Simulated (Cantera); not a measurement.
Source: NASA polynomial tables (part measured, part estimated), evaluated in Cantera. Values are per mole of reaction as written; species without (g) are pure solids or liquids, kept so even where they would boil at 1 bar.

Q: Between 300 and 1523 K, where is each reaction favourable under standard conditions?
- C2H2(g) + 4 H(g) ⇌ C2H6(g)
- 2 O3(g) + 2 C2H2(g) ⇌ CH4(g) + 3 CO2(g)
- 3 H2O(g) + 3 C2H5OH(g) ⇌ 2 O3(g) + 6 CH4(g)

A: 
- C2H2(g) + 4 H(g) ⇌ C2H6(g): ΔG° is -1055 kJ at 300 K and -460 kJ at 1523 K; it stays negative (K > 1). ΔH° is -1230 kJ and ΔS° -505 J/K at 1523 K.
- 2 O3(g) + 2 C2H2(g) ⇌ CH4(g) + 3 CO2(g): ΔG° is -1979 kJ at 300 K and -1891 kJ at 1523 K; it stays negative (K > 1). ΔH° is -2012 kJ and ΔS° -79 J/K at 1523 K.
- 3 H2O(g) + 3 C2H5OH(g) ⇌ 2 O3(g) + 6 CH4(g): ΔG° is 1210 kJ at 300 K and 994 kJ at 1523 K; it stays positive (K < 1). ΔH° is 1263 kJ and ΔS° 177 J/K at 1523 K.
